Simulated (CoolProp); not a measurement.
A single-stage vapour-compression cycle with the fluid: evaporating at 299.15 K (dew point), condensing at 360.15 K (bubble point), superheat 2 K, subcooling 2 K, compressor efficiency 0.85, no pressure losses. The same conditions are run with several fluids, on thermodynamics alone (safety and materials aside).

Computed with CoolProp (reference Helmholtz-energy equation of state of each fluid (R134a: Tillner-Roth 1994; R114: Platzer 1990; R21: Platzer 1990; cyclopropane: Polt 1992; n-perfluorobutane: Gao 2022; acetone: Lemmon 2006)). The equations of Platzer and Polt are older, rougher fits.

```
fluid              cooling COP  pressure ratio  discharge temperature (K)  refrigerating effect (kJ/kg)  volumetric capacity (kJ/m³)
-----------------  -----------  --------------  -------------------------  ----------------------------  ---------------------------
R134a                     2.35            4.45                      372.1                          83.2                         2740
R114                      2.71            4.90                      360.2                          67.0                         1090
R21                       3.36            5.33                      391.9                           166                         1360
cyclopropane              2.94            3.88                      380.8                           253                         3640
n-perfluorobutane         1.22            4.88                      360.2                          17.5                          508
acetone                   3.52            8.20                      388.3                           404                          309
```

The compression ends wet for: R114; n-perfluorobutane.
